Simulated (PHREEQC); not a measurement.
PHREEQC input (ion-association model, phreeqc.dat):

```
SOLUTION 1
  temp 64
  units mg/L
  pH 2.92
  pe 10.7
  Na 89.6
  K 0.275
  Ca 183
  Mg 12.4
  Cl 54.6
  S(6) 704 as SO4
  Fe(3) 1.1
  Mn(2) 0.858
  N(5) 26.2 as NO3
END
```

Output (species under 1e-12 mol/kgw left out):

```
Initial solution 1.

-----------------------------Solution composition------------------------------

	Elements           Molality       Moles

	Ca                4.571e-03   4.571e-03
	Cl                1.542e-03   1.542e-03
	Fe(3)             1.972e-05   1.972e-05
	K                 7.040e-06   7.040e-06
	Mg                5.106e-04   5.106e-04
	Mn(2)             1.563e-05   1.563e-05
	N(5)              4.230e-04   4.230e-04
	Na                3.902e-03   3.902e-03
	S(6)              7.336e-03   7.336e-03

----------------------------Description of solution----------------------------

                                       pH  =   2.920
                                       pe  =  10.700
    Specific Conductance (µS/cm,  64°C)  = 3581
                        Density (g/cm³)  =   0.98204
                               Volume (L)  =   1.01939
                        Activity of water  =   1.000
                 Ionic strength (mol/kgw)  =   2.123e-02
                       Mass of water (kg)  =   1.000e+00
                 Total alkalinity (eq/kg)  =  -2.372e-03
                       Temperature (°C)  =  64.00
                  Electrical balance (eq)  =  -1.429e-04
 Percent error, 100*(Cat-|An|)/(Cat+|An|)  =  -0.56
                               Iterations  =   5
                                  Total H  = 1.110148e+02
                                  Total O  = 5.553685e+01

----------------------------Distribution of species----------------------------

                                               Log       Log       Log    mole V
   Species          Molality    Activity  Molality  Activity     Gamma  cm³/mol

   H+              1.367e-03   1.202e-03    -2.864    -2.920    -0.056      0.00
   OH-             1.162e-10   9.923e-11    -9.935   -10.003    -0.069     -3.88
   H2O             5.551e+01   9.997e-01     1.744    -0.000     0.000     18.36
Ca            4.571e-03
   Ca+2            3.387e-03   1.885e-03    -2.470    -2.725    -0.254    -17.98
   CaSO4           1.162e-03   1.167e-03    -2.935    -2.933     0.002      8.44
   CaHSO4+         2.177e-05   1.868e-05    -4.662    -4.729    -0.067     (0)
Cl            1.542e-03
   Cl-             1.542e-03   1.319e-03    -2.812    -2.880    -0.068     18.10
   MnCl+           3.615e-08   3.116e-08    -7.442    -7.506    -0.064      1.24
   FeCl+2          2.076e-08   1.146e-08    -7.683    -7.941    -0.258     (0)
   FeCl2+          2.625e-11   2.262e-11   -10.581   -10.645    -0.064     (0)
   MnCl2           1.785e-11   1.794e-11   -10.748   -10.746     0.002     55.20
Fe(3)         1.972e-05
   FeOH+2          7.142e-06   3.943e-06    -5.146    -5.404    -0.258     (0)
   FeSO4+          7.074e-06   6.098e-06    -5.150    -5.215    -0.064     (0)
   Fe(OH)2+        4.648e-06   4.016e-06    -5.333    -5.396    -0.063     (0)
   Fe(SO4)2-       4.783e-07   4.103e-07    -6.320    -6.387    -0.067     (0)
   Fe+3            3.061e-07   9.642e-08    -6.514    -7.016    -0.502     (0)
   FeHSO4+2        4.428e-08   2.400e-08    -7.354    -7.620    -0.266     (0)
   FeCl+2          2.076e-08   1.146e-08    -7.683    -7.941    -0.258     (0)
   Fe(OH)3         1.925e-09   1.934e-09    -8.716    -8.713     0.002     (0)
   Fe2(OH)2+4      1.167e-09   1.006e-10    -8.933    -9.997    -1.064     (0)
   FeCl2+          2.625e-11   2.262e-11   -10.581   -10.645    -0.064     (0)
K             7.040e-06
   K+              6.808e-06   5.819e-06    -5.167    -5.235    -0.068      9.91
   KSO4-           2.322e-07   2.006e-07    -6.634    -6.698    -0.063     34.36
Mg            5.106e-04
   Mg+2            2.745e-04   1.548e-04    -3.561    -3.810    -0.249    -22.89
   MgSO4           2.360e-04   2.372e-04    -3.627    -3.625     0.002      6.78
   MgOH+           1.211e-11   1.053e-11   -10.917   -10.978    -0.061     (0)
Mn(2)         1.563e-05
   Mn+2            1.027e-05   5.800e-06    -4.988    -5.237    -0.248    -19.64
   MnSO4           5.327e-06   5.353e-06    -5.274    -5.271     0.002     11.48
   MnCl+           3.615e-08   3.116e-08    -7.442    -7.506    -0.064      1.24
   MnCl2           1.785e-11   1.794e-11   -10.748   -10.746     0.002     55.20
   Mn(NO3)2        2.757e-12   2.770e-12   -11.560   -11.558     0.002     33.98
   MnOH+           2.392e-12   2.062e-12   -11.621   -11.686    -0.064     (0)
N(5)          4.230e-04
   NO3-            4.230e-04   3.600e-04    -3.374    -3.444    -0.070     31.85
   Mn(NO3)2        2.757e-12   2.770e-12   -11.560   -11.558     0.002     33.98
Na            3.902e-03
   Na+             3.837e-03   3.303e-03    -2.416    -2.481    -0.065     -0.03
   NaSO4-          6.409e-05   5.537e-05    -4.193    -4.257    -0.063     12.13
S(6)          7.336e-03
   SO4-2           4.879e-03   2.688e-03    -2.312    -2.571    -0.259     16.50
   CaSO4           1.162e-03   1.167e-03    -2.935    -2.933     0.002      8.44
   HSO4-           9.605e-04   8.240e-04    -3.018    -3.084    -0.067     41.54
   MgSO4           2.360e-04   2.372e-04    -3.627    -3.625     0.002      6.78
   NaSO4-          6.409e-05   5.537e-05    -4.193    -4.257    -0.063     12.13
   CaHSO4+         2.177e-05   1.868e-05    -4.662    -4.729    -0.067     (0)
   FeSO4+          7.074e-06   6.098e-06    -5.150    -5.215    -0.064     (0)
   MnSO4           5.327e-06   5.353e-06    -5.274    -5.271     0.002     11.48
   Fe(SO4)2-       4.783e-07   4.103e-07    -6.320    -6.387    -0.067     (0)
   KSO4-           2.322e-07   2.006e-07    -6.634    -6.698    -0.063     34.36
   FeHSO4+2        4.428e-08   2.400e-08    -7.354    -7.620    -0.266     (0)

------------------------------Saturation indices-------------------------------

  Phase               SI** log IAP   log K(337 K,   1 atm)

  Fe(OH)3(a)       -3.15      1.74    4.89  Fe(OH)3
  Goethite          3.97      1.74   -2.23  FeOOH
  Gypsum           -0.63     -5.30   -4.67  CaSO4:2H2O
  H2(g)           -27.40    -30.54   -3.14  H2
  H2O(g)           -0.63     -0.00    0.63  H2O
  Halite           -6.96     -5.36    1.60  NaCl
  Hausmannite     -23.45     29.05   52.50  Mn3O4
  Hematite         10.11      3.49   -6.62  Fe2O3
  Jarosite-K       -2.04    -13.90  -11.86  KFe3(SO4)2(OH)6
  Manganite       -11.12     14.22   25.34  MnOOH
  O2(g)           -17.10    -20.17   -3.08  O2
  Pyrochroite     -14.60      0.60   15.20  Mn(OH)2
  Pyrolusite       -8.02     27.84   35.86  MnO2:H2O
  Sylvite          -9.19     -8.11    1.07  KCl

**For a gas, SI = log10(fugacity). Fugacity = pressure * phi / 1 atm.
  For ideal gases, phi = 1.
```

This is a speciation only: nothing precipitates in the calculation. The solution is supersaturated, for example in Hematite (slow to form), Goethite (slow to form), so a real one may precipitate; this is no full list. At this temperature some constants are extrapolated from 25 °C, and those without enthalpy data are left unchanged. Rows of some solids may be left out of the saturation table. Solids whose constants lack an enthalpy keep their 25 °C log K in the table.
